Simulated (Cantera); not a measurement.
A freely propagating, adiabatic, planar premixed flame of C2H4 : O2 : N2 = 1 : 4.05 : 15.2 (molar parts), equivalence ratio 0.74, unburnt at 675 K and 100.0 Torr; mixture-averaged transport, grid criteria slope 0.08 and curve 0.16, no radiation.

Detailed kinetics in Cantera: GRI-Mech 3.0 (53 species, 325 reactions). GRI-Mech 3.0 was tuned for natural gas; its chemistry of ethylene as a main component is partial and can be far from experiment. Burning velocities carry a grid error of a few per cent, more on coarse grids.

**Question.** Predict: laminar burning velocity; thermal thickness; peak x(CH3); peak x(H2O2); peak x(C2H2).

**Answer.** 
```
Quantity                    Result
------------------------  --------
laminar burning velocity  317 cm/s
thermal thickness          1.87 mm
peak x(CH3)               0.000785
peak x(H2O2)               5.04e-5
peak x(C2H2)               0.00126
```
